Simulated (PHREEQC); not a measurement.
Predominance of Fe at 25 °C: total Fe 6e-05 mol/kgw, C(4) 0.00018, in an inert sodium salt; pH is set by adding NaOH or an inert acid, and the ionic strength runs from 0.011 to 0.15 mol/kgw over the map. No CO2 enters from the air. The second axis is pe, inside the stability field of water, with full redox equilibrium; C(-4) is shut off. Solids allowed: Goethite, Siderite, Magnetite. Others were left out.  Each point names the form that holds most of the Fe.

All values are PHREEQC results (ion-association model, wateq4f.dat), not measurements.

**Question.** At pe = 8, how does the predominant form change with pH (grid from 1 to 12, step 1)?

**Answer.** Fe+2 at pH 1 to 2; Goethite (solid) at pH 3 to 12.

**Question.** At pe = 14, how does the predominant form change with pH (grid from 1 to 6, step 1)?

**Answer.** Fe+3 at pH 1; Goethite (solid) at pH 2 to 6.

Phases and species missing from the database can't appear, and slow reactions may keep a real system off this map.  Solid Fe(OH)2 and iron metal are not in the database.
